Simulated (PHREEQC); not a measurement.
PHREEQC input (ion-association model, wateq4f.dat):

```
SOLUTION 1
  temp 25
  units mol/kgw
  pH 7 charge
  C(4) 0.11
  K 0.242
  S(6) 0.015
  Cu(2) 0.004
END
```

Output (species under 1e-12 mol/kgw left out):

```
Initial solution 1.

-----------------------------Solution composition------------------------------

	Elements           Molality       Moles

	C(4)              1.100e-01   1.100e-01
	Cu(2)             4.000e-03   4.000e-03
	K                 2.420e-01   2.420e-01
	S(6)              1.500e-02   1.500e-02

----------------------------Description of solution----------------------------

                                       pH  =  10.954      Charge balance
                                       pe  =   4.000
                        Activity of water  =   0.994
                 Ionic strength (mol/kgw)  =   3.499e-01
                       Mass of water (kg)  =   1.000e+00
                 Total alkalinity (eq/kg)  =   2.200e-01
                       Total CO2 (mol/kg)  =   1.100e-01
                       Temperature (°C)  =  25.00
                  Electrical balance (eq)  =  -1.346e-15
 Percent error, 100*(Cat-|An|)/(Cat+|An|)  =  -0.00
                               Iterations  =  12
                                  Total H  = 1.110297e+02
                                  Total O  = 5.590485e+01

----------------------------Distribution of species----------------------------

                                               Log       Log       Log    mole V
   Species          Molality    Activity  Molality  Activity     Gamma  cm³/mol

   OH-             1.352e-03   8.943e-04    -2.869    -3.049    -0.180     (0)
   H+              1.432e-11   1.112e-11   -10.844   -10.954    -0.110      0.00
   H2O             5.551e+01   9.938e-01     1.744    -0.003     0.000     18.07
C(4)          1.100e-01
   CO3-2           1.006e-01   2.593e-02    -0.997    -1.586    -0.589     (0)
   HCO3-           8.633e-03   6.151e-03    -2.064    -2.211    -0.147     (0)
   Cu(CO3)2-2      3.719e-04   1.063e-04    -3.430    -3.974    -0.544     (0)
   CuCO3           3.003e-06   3.255e-06    -5.522    -5.487     0.035     (0)
   CO2             1.428e-07   1.548e-07    -6.845    -6.810     0.035     (0)
   CuHCO3+         9.856e-11   7.206e-11   -10.006   -10.142    -0.136     (0)
Cu(2)         4.000e-03
   Cu(OH)2         3.595e-03   3.897e-03    -2.444    -2.409     0.035     (0)
   Cu(CO3)2-2      3.719e-04   1.063e-04    -3.430    -3.974    -0.544     (0)
   Cu(OH)3-        2.869e-05   2.097e-05    -4.542    -4.678    -0.136     (0)
   CuCO3           3.003e-06   3.255e-06    -5.522    -5.487     0.035     (0)
   Cu(OH)4-2       1.308e-06   3.738e-07    -5.883    -6.427    -0.544     (0)
   CuOH+           3.086e-08   2.088e-08    -7.511    -7.680    -0.170     (0)
   Cu2(OH)2+2      6.676e-10   1.907e-10    -9.175    -9.720    -0.544     (0)
   CuHCO3+         9.856e-11   7.206e-11   -10.006   -10.142    -0.136     (0)
   Cu+2            8.431e-11   2.337e-11   -10.074   -10.631    -0.557     (0)
   CuSO4           1.139e-11   1.235e-11   -10.943   -10.908     0.035     (0)
K             2.420e-01
   K+              2.379e-01   1.593e-01    -0.624    -0.798    -0.174     (0)
   KSO4-           4.064e-03   2.895e-03    -2.391    -2.538    -0.147     (0)
S(6)          1.500e-02
   SO4-2           1.094e-02   2.587e-03    -1.961    -2.587    -0.626     (0)
   KSO4-           4.064e-03   2.895e-03    -2.391    -2.538    -0.147     (0)
   CuSO4           1.139e-11   1.235e-11   -10.943   -10.908     0.035     (0)
   HSO4-           4.053e-12   2.798e-12   -11.392   -11.553    -0.161     (0)

------------------------------Saturation indices-------------------------------

  Phase               SI** log IAP   log K(298 K,   1 atm)

  Antlerite         1.03      9.32    8.29  Cu3(OH)4SO4
  Azurite           3.74      7.49    3.75  Cu3(OH)2(CO3)2
  Brochantite       5.25     20.59   15.34  Cu4(OH)6SO4
  Chalcanthite    -10.59    -13.23   -2.64  CuSO4:5H2O
  CO2(g)           -5.34     -6.81   -1.47  CO2
  Cu(OH)2           2.63     11.27    8.64  Cu(OH)2
  CuCO3            -2.59    -12.22   -9.63  CuCO3
  CuOCuSO4        -13.48     -1.95   11.53  CuO:CuSO4
  CuSO4           -16.23    -13.22    3.01  CuSO4
  H2(g)           -29.91    -33.06   -3.15  H2
  H2O(g)           -1.51     -0.00    1.51  H2O
  Langite           3.80     20.59   16.79  Cu4(OH)6SO4:H2O
  Malachite         4.23      9.38    5.15  Cu2(OH)2CO3
  O2(g)           -23.38    -26.27   -2.89  O2
  Tenorite          3.65     11.27    7.62  CuO

**For a gas, SI = log10(fugacity). Fugacity = pressure * phi / 1 atm.
  For ideal gases, phi = 1.
```

No solid was allowed to form. The solution is supersaturated, for example in Cu(OH)2, Malachite, so a real one may precipitate; this is no full list. Complexes and solids missing from the database can't appear. The database's constant for dissolved Cu(OH)2 is higher than later reviews accept. Rows of some solids may be left out of the saturation table. The pe isn't typed and stays at its default of 4, so the indices of metals, sulfur and redox gases mean little.
